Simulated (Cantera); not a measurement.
What does this Cantera script print?

```python
import numpy as np
import cantera as ct

gas_names = """
    C CCL CCL2 CCL3 CCL4 CH CHCL CHCL3 CH2 CH2CL2 CH3 CH3CL CH4 C2 C2CL2 C2CL4 C2CL6 C2H C2HCL
    C2H2,acetylene C2H2,vinylidene C2H3,vinyl C2H4 C2H5 C2H6 C3 C3H3,propargyl C3H4,allene C3H4,propyne
    C3H4,cyclo- C3H5,allyl C3H6,propylene C3H6,cyclo- C3H7,n-propyl C3H7,i-propyl C3H8 C4 C4H2
    C4H4,1,3-cyclo- C4H6,butadiene C4H6,2-butyne C4H6,cyclo- C4H8,1-butene C4H8,cis2-buten
    C4H8,tr2-butene C4H8,isobutene C4H8,cyclo- C4H9,n-butyl C4H9,i-butyl C4H9,s-butyl C4H9,t-butyl
    C4H10,isobutane C4H10,n-butane C5 C5H6,1,3cyclo- C5H8,cyclo- C5H10,1-pentene C5H10,cyclo-
    C5H11,pentyl C5H11,t-pentyl C5H12,n-pentane C5H12,i-pentane CH3C(CH3)2CH3 C6H2 C6H5,phenyl C6H6
    C6H10,cyclo- C6H12,1-hexene C6H12,cyclo- C6H13,n-hexyl C7H7,benzyl C7H8 C7H14,1-heptene
    C7H15,n-heptyl C7H16,n-heptane C8H8,styrene C8H10,ethylbenz C8H16,1-octene C8H17,n-octyl
    C8H18,isooctane C8H18,n-octane C9H19,n-nonyl C10H8,naphthale C10H21,n-decyl C12H9,o-bipheny
    C12H10,bipheny CL CL2 H HCL H2 Si SiC SiC2 SiC4H12 SiCL SiCL2 SiCL3 SiCL4 SiH SiHCL3 SiH2 SiH2CL2
    SiH3 SiH3CL SiH4 Si2 Si2C Si3
""".split()
cond_names = """
    C(gr) C6H6(L) C7H8(L) C8H18(L),n-octa Si(cr) Si(L) SiC(b)
""".split()


def load(file, names, dense=False):
    # The tables refer to 1 bar. Condensed volumes are neglected.
    table = {s.name: s for s in ct.Species.list_from_file(file)}
    out = []
    for n in names:
        d = dict(table[n].input_data)
        d["thermo"] = dict(d["thermo"], **{"reference-pressure": 1e5})
        if dense:
            d["equation-of-state"] = {"model": "constant-volume", "density": "1e6 g/cm^3"}
        out.append(ct.Species.from_dict(d))
    return out


gas = ct.Solution(thermo="ideal-gas", species=load("nasa_gas.yaml", gas_names))
cond = {s.name: ct.Solution(thermo="fixed-stoichiometry", species=[s], name=s.name)
        for s in load("nasa_condensed.yaml", cond_names, dense=True)}
atoms = {
    '(CH3)2SiCl2': {'C': 2, 'H': 6, 'Si': 1, 'CL': 2},
    'CH4': {'C': 1, 'H': 4},
    'H2': {'H': 2},
}
top_T = {'C(gr)': 4500, 'SiC(b)': 3050}  # K; cautious upper limits of use, not melting points


def equilibrate(T, P, feed):
    n = {}
    for name, mol in feed.items():
        for a, k in atoms[name].items():
            n[a] = n.get(a, 0.0) + k * mol
    gas.TPX = T, P, n
    mass = sum(n.values()) * gas.mean_molecular_weight
    gas.equilibrate("TP")
    valid = [c for c in cond.values() if c.min_temp <= T <= top_T.get(c.name, c.max_temp)]
    mix = ct.Mixture([(gas, mass / gas.mean_molecular_weight)] + [(c, 0.0) for c in valid])
    mix.T, mix.P = T, P
    mix.equilibrate("TP", solver="vcs", rtol=1e-11, max_steps=5000)
    return mix


results = []
feed = {'(CH3)2SiCl2': 1, 'CH4': 0.13, 'H2': 810}  # mol
for P in [100, 200, 400, 790, 1600, 3200, 6300, 13000, 25000, 50000, 100000]:
    for T in [1050, 1150, 1250, 1350, 1450, 1550, 1650, 1750, 1850, 1950, 2050, 2150, 2250, 2350]:
        mix = equilibrate(T, P, feed)
        results.append((T, P, feed, dict(zip(mix.species_names, mix.species_moles))))

for T, P, feed, n in results:
    print(f"{T:7g} {P:10.4g}  " + (" + ".join(c for c in cond_names if n.get(c, 0) > 1e-12) or "gas only"))
```

It prints:

```
   1050        100  C(gr) + SiC(b)
   1150        100  C(gr) + SiC(b)
   1250        100  C(gr) + SiC(b)
   1350        100  C(gr) + SiC(b)
   1450        100  C(gr) + SiC(b)
   1550        100  C(gr) + SiC(b)
   1650        100  C(gr) + SiC(b)
   1750        100  C(gr) + SiC(b)
   1850        100  C(gr) + SiC(b)
   1950        100  C(gr) + SiC(b)
   2050        100  C(gr)
   2150        100  gas only
   2250        100  gas only
   2350        100  gas only
   1050        200  C(gr) + SiC(b)
   1150        200  C(gr) + SiC(b)
   1250        200  C(gr) + SiC(b)
   1350        200  C(gr) + SiC(b)
   1450        200  C(gr) + SiC(b)
   1550        200  C(gr) + SiC(b)
   1650        200  C(gr) + SiC(b)
   1750        200  C(gr) + SiC(b)
   1850        200  C(gr) + SiC(b)
   1950        200  C(gr) + SiC(b)
   2050        200  C(gr)
   2150        200  gas only
   2250        200  gas only
   2350        200  gas only
   1050        400  C(gr) + SiC(b)
   1150        400  C(gr) + SiC(b)
   1250        400  C(gr) + SiC(b)
   1350        400  C(gr) + SiC(b)
   1450        400  C(gr) + SiC(b)
   1550        400  C(gr) + SiC(b)
   1650        400  C(gr) + SiC(b)
   1750        400  C(gr) + SiC(b)
   1850        400  C(gr) + SiC(b)
   1950        400  C(gr) + SiC(b)
   2050        400  C(gr)
   2150        400  gas only
   2250        400  gas only
   2350        400  gas only
   1050        790  C(gr) + SiC(b)
   1150        790  C(gr) + SiC(b)
   1250        790  C(gr) + SiC(b)
   1350        790  C(gr) + SiC(b)
   1450        790  C(gr) + SiC(b)
   1550        790  C(gr) + SiC(b)
   1650        790  C(gr) + SiC(b)
   1750        790  C(gr) + SiC(b)
   1850        790  C(gr) + SiC(b)
   1950        790  C(gr) + SiC(b)
   2050        790  SiC(b)
   2150        790  gas only
   2250        790  gas only
   2350        790  gas only
   1050       1600  C(gr) + SiC(b)
   1150       1600  C(gr) + SiC(b)
   1250       1600  C(gr) + SiC(b)
   1350       1600  C(gr) + SiC(b)
   1450       1600  C(gr) + SiC(b)
   1550       1600  C(gr) + SiC(b)
   1650       1600  C(gr) + SiC(b)
   1750       1600  C(gr) + SiC(b)
   1850       1600  C(gr) + SiC(b)
   1950       1600  C(gr) + SiC(b)
   2050       1600  SiC(b)
   2150       1600  gas only
   2250       1600  gas only
   2350       1600  gas only
   1050       3200  SiC(b)
   1150       3200  C(gr) + SiC(b)
   1250       3200  C(gr) + SiC(b)
   1350       3200  C(gr) + SiC(b)
   1450       3200  C(gr) + SiC(b)
   1550       3200  C(gr) + SiC(b)
   1650       3200  C(gr) + SiC(b)
   1750       3200  C(gr) + SiC(b)
   1850       3200  C(gr) + SiC(b)
   1950       3200  C(gr) + SiC(b)
   2050       3200  SiC(b)
   2150       3200  SiC(b)
   2250       3200  gas only
   2350       3200  gas only
   1050       6300  SiC(b)
   1150       6300  SiC(b)
   1250       6300  C(gr) + SiC(b)
   1350       6300  C(gr) + SiC(b)
   1450       6300  C(gr) + SiC(b)
   1550       6300  C(gr) + SiC(b)
   1650       6300  C(gr) + SiC(b)
   1750       6300  C(gr) + SiC(b)
   1850       6300  C(gr) + SiC(b)
   1950       6300  C(gr) + SiC(b)
   2050       6300  SiC(b)
   2150       6300  SiC(b)
   2250       6300  gas only
   2350       6300  gas only
   1050    1.3e+04  SiC(b)
   1150    1.3e+04  SiC(b)
   1250    1.3e+04  SiC(b)
   1350    1.3e+04  C(gr) + SiC(b)
   1450    1.3e+04  C(gr) + SiC(b)
   1550    1.3e+04  C(gr) + SiC(b)
   1650    1.3e+04  C(gr) + SiC(b)
   1750    1.3e+04  C(gr) + SiC(b)
   1850    1.3e+04  C(gr) + SiC(b)
   1950    1.3e+04  C(gr) + SiC(b)
   2050    1.3e+04  SiC(b)
   2150    1.3e+04  SiC(b)
   2250    1.3e+04  gas only
   2350    1.3e+04  gas only
   1050    2.5e+04  SiC(b)
   1150    2.5e+04  SiC(b)
   1250    2.5e+04  SiC(b)
   1350    2.5e+04  SiC(b)
   1450    2.5e+04  C(gr) + SiC(b)
   1550    2.5e+04  C(gr) + SiC(b)
   1650    2.5e+04  C(gr) + SiC(b)
   1750    2.5e+04  C(gr) + SiC(b)
   1850    2.5e+04  C(gr) + SiC(b)
   1950    2.5e+04  C(gr) + SiC(b)
   2050    2.5e+04  SiC(b)
   2150    2.5e+04  SiC(b)
   2250    2.5e+04  SiC(b)
   2350    2.5e+04  gas only
   1050      5e+04  SiC(b)
   1150      5e+04  SiC(b)
   1250      5e+04  SiC(b)
   1350      5e+04  SiC(b)
   1450      5e+04  SiC(b)
   1550      5e+04  C(gr) + SiC(b)
   1650      5e+04  C(gr) + SiC(b)
   1750      5e+04  C(gr) + SiC(b)
   1850      5e+04  C(gr) + SiC(b)
   1950      5e+04  C(gr) + SiC(b)
   2050      5e+04  SiC(b)
   2150      5e+04  SiC(b)
   2250      5e+04  SiC(b)
   2350      5e+04  gas only
   1050      1e+05  SiC(b)
   1150      1e+05  SiC(b)
   1250      1e+05  SiC(b)
   1350      1e+05  SiC(b)
   1450      1e+05  SiC(b)
   1550      1e+05  SiC(b)
   1650      1e+05  SiC(b)
   1750      1e+05  C(gr) + SiC(b)
   1850      1e+05  C(gr) + SiC(b)
   1950      1e+05  SiC(b)
   2050      1e+05  SiC(b)
   2150      1e+05  SiC(b)
   2250      1e+05  SiC(b)
   2350      1e+05  SiC(b)
```

Cantera equilibrium calculation (NASA polynomials, part measured and part estimated; ideal gas, pure solids and liquids). The feed counts by its element totals alone. The tables' values for SiCl3 are old estimates.
